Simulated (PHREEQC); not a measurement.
Part of a PHREEQC output (ion-association model, phreeqc.dat) (species under 1e-09 mol/kgw left out):

```
Initial solution 1.

-----------------------------Solution composition------------------------------

	Elements           Molality       Moles

	Ca                1.042e-03   1.042e-03
	Cl                1.631e-03   1.631e-03  Charge balance
	Fe(3)             4.896e-04   4.896e-04
	K                 4.150e-05   4.150e-05
	Mg                5.067e-05   5.067e-05
	Na                3.812e-03   3.812e-03
	S(6)              1.449e-02   1.449e-02
	Zn                9.377e-05   9.377e-05

----------------------------Description of solution----------------------------

                                       pH  =   1.940
                                       pe  =  11.300
    Specific Conductance (µS/cm,  75°C)  = 12773
                        Density (g/cm³)  =   0.97597
                               Volume (L)  =   1.02630
                        Activity of water  =   0.999
                 Ionic strength (mol/kgw)  =   2.438e-02
                       Mass of water (kg)  =   1.000e+00
                 Total alkalinity (eq/kg)  =  -2.390e-02
                       Temperature (°C)  =  75.00
                  Electrical balance (eq)  =   2.652e-13
 Percent error, 100*(Cat-|An|)/(Cat+|An|)  =   0.00
                               Iterations  =   8
                                  Total H  = 1.110355e+02
                                  Total O  = 5.556427e+01

----------------------------Distribution of species----------------------------

                                               Log       Log       Log    mole V
   Species          Molality    Activity  Molality  Activity     Gamma  cm³/mol

   H+              1.318e-02   1.148e-02    -1.880    -1.940    -0.060      0.00
   H2O             5.551e+01   9.994e-01     1.744    -0.000     0.000     18.48
Ca            1.042e-03
   Ca+2            7.826e-04   4.154e-04    -3.106    -3.382    -0.275    -18.18
   CaSO4           2.108e-04   2.120e-04    -3.676    -3.674     0.002      8.59
   CaHSO4+         4.870e-05   4.125e-05    -4.312    -4.385    -0.072     (0)
Cl            1.631e-03
   Cl-             1.629e-03   1.375e-03    -2.788    -2.862    -0.074     17.76
   FeCl+2          1.565e-06   8.230e-07    -5.806    -6.085    -0.279     (0)
   ZnCl+           1.035e-06   8.749e-07    -5.985    -6.058    -0.073     14.60
   FeCl2+          1.527e-09   1.301e-09    -8.816    -8.886    -0.070     (0)
   ZnCl2           1.488e-09   1.496e-09    -8.827    -8.825     0.002     45.04
Fe(3)         4.896e-04
   FeSO4+          3.526e-04   3.003e-04    -3.453    -3.523    -0.070     (0)
   FeOH+2          6.780e-05   3.566e-05    -4.169    -4.448    -0.279     (0)
   FeHSO4+2        2.472e-05   1.272e-05    -4.607    -4.895    -0.288     (0)
   Fe(SO4)2-       1.908e-05   1.616e-05    -4.719    -4.792    -0.072     (0)
   Fe+3            1.761e-05   5.100e-06    -4.754    -5.292    -0.538     (0)
   Fe(OH)2+        6.107e-06   5.214e-06    -5.214    -5.283    -0.069     (0)
   FeCl+2          1.565e-06   8.230e-07    -5.806    -6.085    -0.279     (0)
   Fe2(OH)2+4      8.309e-08   5.832e-09    -7.080    -8.234    -1.154     (0)
   FeCl2+          1.527e-09   1.301e-09    -8.816    -8.886    -0.070     (0)
K             4.150e-05
   K+              4.027e-05   3.396e-05    -4.395    -4.469    -0.074     10.04
   KSO4-           1.228e-06   1.048e-06    -5.911    -5.980    -0.069     34.18
Mg            5.067e-05
   Mg+2            2.835e-05   1.528e-05    -4.547    -4.816    -0.269    -23.32
   MgSO4           2.233e-05   2.245e-05    -4.651    -4.649     0.002      6.94
Na            3.812e-03
   Na+             3.761e-03   3.197e-03    -2.425    -2.495    -0.071      0.18
   NaSO4-          5.123e-05   4.375e-05    -4.290    -4.359    -0.069     10.98
S(6)          1.449e-02
   HSO4-           9.752e-03   8.260e-03    -2.011    -2.083    -0.072     41.52
   SO4-2           3.966e-03   2.081e-03    -2.402    -2.682    -0.280     16.08
   FeSO4+          3.526e-04   3.003e-04    -3.453    -3.523    -0.070     (0)
   CaSO4           2.108e-04   2.120e-04    -3.676    -3.674     0.002      8.59
   NaSO4-          5.123e-05   4.375e-05    -4.290    -4.359    -0.069     10.98
   CaHSO4+         4.870e-05   4.125e-05    -4.312    -4.385    -0.072     (0)
   FeHSO4+2        2.472e-05   1.272e-05    -4.607    -4.895    -0.288     (0)
   ZnSO4           2.413e-05   2.427e-05    -4.617    -4.615     0.002     17.05
   MgSO4           2.233e-05   2.245e-05    -4.651    -4.649     0.002      6.94
   Fe(SO4)2-       1.908e-05   1.616e-05    -4.719    -4.792    -0.072     (0)
   KSO4-           1.228e-06   1.048e-06    -5.911    -5.980    -0.069     34.18
   Zn(SO4)2-2      5.736e-07   2.953e-07    -6.241    -6.530    -0.288     12.09
Zn            9.377e-05
   Zn+2            6.803e-05   3.578e-05    -4.167    -4.446    -0.279    -27.82
   ZnSO4           2.413e-05   2.427e-05    -4.617    -4.615     0.002     17.05
   ZnCl+           1.035e-06   8.749e-07    -5.985    -6.058    -0.073     14.60
   Zn(SO4)2-2      5.736e-07   2.953e-07    -6.241    -6.530    -0.288     12.09
   ZnCl2           1.488e-09   1.496e-09    -8.827    -8.825     0.002     45.04

------------------------------Saturation indices-------------------------------

  Phase               SI** log IAP   log K(348 K,   1 atm)

  Fe(OH)3(a)       -4.36      0.53    4.89  Fe(OH)3
  Goethite          3.05      0.53   -2.52  FeOOH
  Gypsum           -1.35     -6.06   -4.72  CaSO4:2H2O
  H2(g)           -26.68    -29.82   -3.13  H2
  H2O(g)           -0.42     -0.00    0.42  H2O
  Halite           -6.96     -5.36    1.60  NaCl
  Hematite          8.31      1.05   -7.26  Fe2O3
  Jarosite-K       -1.57    -14.07  -12.50  KFe3(SO4)2(OH)6
  O2(g)           -15.83    -18.93   -3.10  O2
  Sylvite          -8.44     -7.33    1.11  KCl
  Zn(OH)2(e)      -12.07     -0.57   11.50  Zn(OH)2

**For a gas, SI = log10(fugacity). Fugacity = pressure * phi / 1 atm.
  For ideal gases, phi = 1.
```

### Question
What share of the S does its main species hold, and what mean charge does dissolved S carry?

### Answer
HSO4- holds 67 % of the S; over all its species the charge per S is -1.19.

This is a speciation only: nothing precipitates in the calculation. Examples of supersaturated solids here: Hematite (slow to form), Goethite (slow to form). Others may be too. Constants without temperature data keep their 25 °C values here. Rows of some solids may be left out of the saturation table. Solids whose constants lack an enthalpy keep their 25 °C log K in the table.
